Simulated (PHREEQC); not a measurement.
Part of a PHREEQC output (ion-association model, wateq4f.dat) (species under 1e-09 mol/kgw left out):

```
Initial solution 1.

-----------------------------Solution composition------------------------------

	Elements           Molality       Moles

	B                 5.569e-05   5.569e-05
	Ca                3.443e-02   3.443e-02
	Cl                1.658e-02   1.658e-02  Charge balance
	K                 6.342e-04   6.342e-04
	Mg                7.363e-03   7.363e-03
	Na                2.036e-01   2.036e-01
	S(6)              1.374e-01   1.374e-01
	Zn                1.282e-03   1.282e-03

----------------------------Description of solution----------------------------

                                       pH  =   4.140
                                       pe  =  10.400
                        Activity of water  =   0.994
                 Ionic strength (mol/kgw)  =   3.195e-01
                       Mass of water (kg)  =   1.000e+00
                 Total alkalinity (eq/kg)  =  -1.043e-03
                       Temperature (°C)  =  85.00
                  Electrical balance (eq)  =   2.681e-12
 Percent error, 100*(Cat-|An|)/(Cat+|An|)  =   0.00
                               Iterations  =   8
                                  Total H  = 1.110136e+02
                                  Total O  = 5.605602e+01

----------------------------Distribution of species----------------------------

                                               Log       Log       Log    mole V
   Species          Molality    Activity  Molality  Activity     Gamma  cm³/mol

   H+              9.547e-05   7.244e-05    -4.020    -4.140    -0.120      0.00
   OH-             6.515e-09   4.153e-09    -8.186    -8.382    -0.196     (0)
   H2O             5.551e+01   9.940e-01     1.744    -0.003     0.000     18.60
B             5.569e-05
   H3BO3           5.569e-05   5.994e-05    -4.254    -4.222     0.032     (0)
   H2BO3-          1.970e-09   1.185e-09    -8.706    -8.926    -0.221     (0)
Ca            3.443e-02
   CaSO4           1.949e-02   2.098e-02    -1.710    -1.678     0.032     (0)
   Ca+2            1.490e-02   3.619e-03    -1.827    -2.441    -0.615     (0)
   CaHSO4+         3.762e-05   2.643e-05    -4.425    -4.578    -0.153     (0)
Cl            1.658e-02
   Cl-             1.654e-02   1.066e-02    -1.781    -1.972    -0.191     (0)
   ZnCl+           3.955e-05   2.584e-05    -4.403    -4.588    -0.185     (0)
   ZnCl2           3.275e-07   3.525e-07    -6.485    -6.453     0.032     (0)
   ZnCl3-          8.711e-09   5.691e-09    -8.060    -8.245    -0.185     (0)
K             6.342e-04
   K+              4.934e-04   3.180e-04    -3.307    -3.498    -0.191     (0)
   KSO4-           1.409e-04   9.733e-05    -3.851    -4.012    -0.161     (0)
Mg            7.363e-03
   MgSO4           5.844e-03   6.290e-03    -2.233    -2.201     0.032     (0)
   Mg+2            1.519e-03   4.067e-04    -2.818    -3.391    -0.572     (0)
   MgOH+           2.576e-09   1.843e-09    -8.589    -8.734    -0.145     (0)
Na            2.036e-01
   Na+             1.809e-01   1.249e-01    -0.743    -0.903    -0.161     (0)
   NaSO4-          2.266e-02   1.565e-02    -1.645    -1.805    -0.161     (0)
S(6)          1.374e-01
   SO4-2           8.723e-02   1.822e-02    -1.059    -1.739    -0.680     (0)
   NaSO4-          2.266e-02   1.565e-02    -1.645    -1.805    -0.161     (0)
   CaSO4           1.949e-02   2.098e-02    -1.710    -1.678     0.032     (0)
   MgSO4           5.844e-03   6.290e-03    -2.233    -2.201     0.032     (0)
   HSO4-           9.097e-04   6.074e-04    -3.041    -3.217    -0.175     (0)
   ZnSO4           5.801e-04   6.244e-04    -3.236    -3.205     0.032     (0)
   Zn(SO4)2-2      2.585e-04   6.296e-05    -3.588    -4.201    -0.613     (0)
   KSO4-           1.409e-04   9.733e-05    -3.851    -4.012    -0.161     (0)
   CaHSO4+         3.762e-05   2.643e-05    -4.425    -4.578    -0.153     (0)
Zn            1.282e-03
   ZnSO4           5.801e-04   6.244e-04    -3.236    -3.205     0.032     (0)
   Zn+2            4.033e-04   9.951e-05    -3.394    -4.002    -0.608     (0)
   Zn(SO4)2-2      2.585e-04   6.296e-05    -3.588    -4.201    -0.613     (0)
   ZnCl+           3.955e-05   2.584e-05    -4.403    -4.588    -0.185     (0)
   ZnCl2           3.275e-07   3.525e-07    -6.485    -6.453     0.032     (0)
   ZnOH+           9.420e-08   6.618e-08    -7.026    -7.179    -0.153     (0)
   ZnCl3-          8.711e-09   5.691e-09    -8.060    -8.245    -0.185     (0)

------------------------------Saturation indices-------------------------------

  Phase               SI** log IAP   log K(358 K,   1 atm)

  Bianchite        -3.97     -5.76   -1.78  ZnSO4:6H2O
  Brucite          -8.63      4.88   13.51  Mg(OH)2
  Epsomite         -3.35     -5.15   -1.79  MgSO4:7H2O
  Goslarite        -4.20     -5.76   -1.55  ZnSO4:7H2O
  Gypsum            0.58     -4.19   -4.77  CaSO4:2H2O
  H2(g)           -29.08    -32.45   -3.37  H2
  H2O(g)           -0.22     -0.00    0.22  H2O
  Halite           -4.57     -2.88    1.69  NaCl
  Mirabilite       -4.79     -3.57    1.22  Na2SO4:10H2O
  O2(g)            -8.26    -11.37   -3.11  O2
  Portlandite     -13.16      5.83   18.99  Ca(OH)2
  Thenardite       -3.30     -3.55   -0.25  Na2SO4
  Zincite(c)       -4.18      4.28    8.46  ZnO
  Zincosite        -6.39     -5.74    0.65  ZnSO4
  Zn(OH)2-a        -8.18      4.27   12.45  Zn(OH)2
  Zn(OH)2-b        -7.48      4.27   11.75  Zn(OH)2
  Zn(OH)2-c        -7.93      4.27   12.20  Zn(OH)2
  Zn(OH)2-e        -7.23      4.27   11.50  Zn(OH)2
  Zn(OH)2-g        -7.44      4.27   11.71  Zn(OH)2
  Zn2(OH)2SO4      -8.97     -1.47    7.50  Zn2(OH)2SO4
  Zn2(OH)3Cl      -12.76      2.44   15.20  Zn2(OH)3Cl
  Zn3O(SO4)2      -18.61     -7.21   11.41  ZnO:2ZnSO4
  Zn4(OH)6SO4     -21.32      7.08   28.40  Zn4(OH)6SO4
  Zn5(OH)8Cl2     -29.36      9.14   38.50  Zn5(OH)8Cl2
  ZnCl2           -12.83     -7.95    4.88  ZnCl2
  ZnMetal         -46.04    -24.80   21.24  Zn
  ZnO(a)           -7.03      4.28   11.31  ZnO
  ZnSO4:H2O        -3.87     -5.74   -1.88  ZnSO4:H2O

**For a gas, SI = log10(fugacity). Fugacity = pressure * phi / 1 atm.
  For ideal gases, phi = 1.
```

Question: What share of the Zn does its main species hold, and what mean charge does dissolved Zn carry?

Answer: ZnSO4 holds 45 % of the Zn; over all its species the charge per Zn is 0.26.

Precipitation was switched off in this run. Examples of supersaturated solids here: Gypsum. Others may be too. Away from 25 °C the constants follow the database's enthalpies or fits; those with neither stay at their 25 °C values. Rows of some solids may be left out of the saturation table. Solids whose constants lack an enthalpy keep their 25 °C log K in the table.
